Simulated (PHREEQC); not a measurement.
PHREEQC input (ion-association model, phreeqc.dat):

```
SOLUTION 1
  temp 24
  units mmol/kgw
  pH 7 charge
  C(4) 2.8
  K 2.8
  Al 0.059
  Na 0.059
END
```

Output (species under 1e-12 mol/kgw left out):

```
Initial solution 1.

-----------------------------Solution composition------------------------------

	Elements           Molality       Moles

	Al                5.900e-05   5.900e-05
	C(4)              2.800e-03   2.800e-03
	K                 2.800e-03   2.800e-03
	Na                5.900e-05   5.900e-05

----------------------------Description of solution----------------------------

                                       pH  =   8.285      Charge balance
                                       pe  =   4.000
    Specific Conductance (µS/cm,  24°C)  = 314
                        Density (g/cm³)  =   0.99749
                               Volume (L)  =   1.00281
                        Activity of water  =   1.000
                 Ionic strength (mol/kgw)  =   2.888e-03
                       Mass of water (kg)  =   1.000e+00
                 Total alkalinity (eq/kg)  =   3.036e-03
                       Total CO2 (mol/kg)  =   2.800e-03
                       Temperature (°C)  =  24.00
                  Electrical balance (eq)  =  -6.917e-18
 Percent error, 100*(Cat-|An|)/(Cat+|An|)  =  -0.00
                               Iterations  =   7
                                  Total H  = 1.110154e+02
                                  Total O  = 5.551482e+01

----------------------------Distribution of species----------------------------

                                               Log       Log       Log    mole V
   Species          Molality    Activity  Molality  Activity     Gamma  cm³/mol

   OH-             1.915e-06   1.805e-06    -5.718    -5.744    -0.026     -4.12
   H+              5.484e-09   5.194e-09    -8.261    -8.285    -0.024      0.00
   H2O             5.551e+01   9.999e-01     1.744    -0.000     0.000     18.06
Al            5.900e-05
   Al(OH)4-        5.884e-05   5.550e-05    -4.230    -4.256    -0.025     (0)
   Al(OH)3         1.549e-07   1.550e-07    -6.810    -6.810     0.000     (0)
   Al(OH)2+        6.233e-09   5.884e-09    -8.205    -8.230    -0.025     (0)
   AlOH+2          5.359e-12   4.257e-12   -11.271   -11.371    -0.100    -27.65
C(4)          2.800e-03
   HCO3-           2.741e-03   2.587e-03    -2.562    -2.587    -0.025     24.63
   CO2             3.058e-05   3.060e-05    -4.515    -4.514     0.000     34.38
   CO3-2           2.881e-05   2.289e-05    -4.540    -4.640    -0.100     -5.27
   NaHCO3          8.125e-08   8.130e-08    -7.090    -7.090     0.000      1.80
   NaCO3-          2.388e-08   2.251e-08    -7.622    -7.648    -0.026     -1.09
   (CO2)2          1.661e-11   1.662e-11   -10.780   -10.779     0.000     68.77
K             2.800e-03
   K+              2.800e-03   2.639e-03    -2.553    -2.579    -0.026      9.00
Na            5.900e-05
   Na+             5.889e-05   5.556e-05    -4.230    -4.255    -0.025     -1.50
   NaHCO3          8.125e-08   8.130e-08    -7.090    -7.090     0.000      1.80
   NaCO3-          2.388e-08   2.251e-08    -7.622    -7.648    -0.026     -1.09

------------------------------Saturation indices-------------------------------

  Phase               SI** log IAP   log K(297 K,   1 atm)

  Al(OH)3(a)       -0.64     10.23   10.87  Al(OH)3
  CO2(g)           -3.06     -4.51   -1.46  CO2
  Gibbsite          2.06     10.23    8.17  Al(OH)3
  H2(g)           -24.62    -27.71   -3.10  H2
  H2O(g)           -1.53     -0.00    1.53  H2O
  O2(g)           -34.39    -37.27   -2.89  O2

**For a gas, SI = log10(fugacity). Fugacity = pressure * phi / 1 atm.
  For ideal gases, phi = 1.
```

This is a speciation only: nothing precipitates in the calculation. Examples of supersaturated solids here: Gibbsite (slow to form). Others may be too. Complexes and solids missing from the database can't appear. Rows of some solids may be left out of the saturation table. The pe isn't typed and stays at its default of 4, so the indices of metals, sulfur and redox gases mean little.
